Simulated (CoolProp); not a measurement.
The fluid at 298.15 K and 0.44 MPa is throttled through a valve to 0.26 MPa with no heat exchange. The same conditions are run with several fluids, on thermodynamics alone (safety and materials aside).

Values from CoolProp's reference Helmholtz-energy equation of state of each fluid (o-xylene: Zhou 2012; c-C4F8 (RC318): Platzer 1990; methanol: de Reuck 1993; hexamethyldisiloxane (MM): Thol 2016; n-dodecane: Lemmon 2004). The equations of Platzer and Polt are older, rougher fits.

```json
[
 {"fluid": "o-xylene", "temperature change (K)": "+0.1", "final phase": "liquid", "final density (kg/m³)": "?"},
 {"fluid": "c-C4F8 (RC318)", "temperature change (K)": "-5.6", "final phase": "two-phase, vapour fraction 0.059", "final density (kg/m³)": "321"},
 {"fluid": "methanol", "temperature change (K)": "+0.1", "final phase": "liquid", "final density (kg/m³)": "?"},
 {"fluid": "hexamethyldisiloxane (MM)", "temperature change (K)": "+0.1", "final phase": "liquid", "final density (kg/m³)": "?"},
 {"fluid": "n-dodecane", "temperature change (K)": "+0.1", "final phase": "liquid", "final density (kg/m³)": "?"}
]
```

Problem. Some entries are withheld; supply them.

Solution. 
- o-xylene, final density (kg/m³): 876
- methanol, final density (kg/m³): 786
- hexamethyldisiloxane (MM), final density (kg/m³): 760
- n-dodecane, final density (kg/m³): 746
